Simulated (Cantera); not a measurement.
Charge: 1 mol Ti(NMe2)4, 0.16 mol CH4, 1.6 mol H2, at 1323 K and 17000 Pa.

Method: chemical equilibrium by Gibbs-energy minimisation in Cantera with the NASA 1993 tables (ideal gas, pure condensed phases). Candidate condensed phases: C, C6H6, C7H8, C8H18, Ti, TiC, TiN; 93 gas species. The feed counts by its element totals alone. TiN: taken at fixed stoichiometry. Kinetics and transport are ignored.

What is the equilibrium state?


- x(H2): 0.902
- x(N2): 0.0973
- x(CH4): 0.000939
- x(HCN): 7.59e-5
- x(NH3): 5.15e-6
- x(H): 3.65e-6
- n(C(graphite)): 8.14 mol
- n(TiN(s)): 1.00 mol
- gas amount: 15.41 mol
- log10 activity of Ti(β) (absent): -7.50
